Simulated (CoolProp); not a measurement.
Properties of CF3OCH3 (HFE-143m) along the isobar 0.101 MPa.

Computed with CoolProp (reference Helmholtz-energy equation of state, Akasaka 2012).

| T (°C) | phase | Joule-Thomson coefficient (K/MPa) | isothermal compressibility (1/MPa) |
|---|---|---|---|
| 16.65 | gas | 26.90 | 10.18 |
| 26.75 | gas | 23.78 | 10.15 |
| 36.75 | gas | 21.16 | 10.12 |
| 46.75 | gas | 18.93 | 10.09 |
| 56.75 | gas | 17.03 | 10.07 |
| 66.75 | gas | 15.40 | 10.05 |
| 76.75 | gas | 13.99 | 10.04 |
| 86.75 | gas | 12.77 | 10.03 |
| 96.75 | gas | 11.71 | 10.01 |
| 106.85 | gas | 10.77 | 10.00 |
| 116.85 | gas | 9.942 | 9.994 |
| 126.85 | gas | 9.212 | 9.985 |
| 136.85 | gas | 8.560 | 9.978 |
| 146.85 | gas | 7.976 | 9.971 |
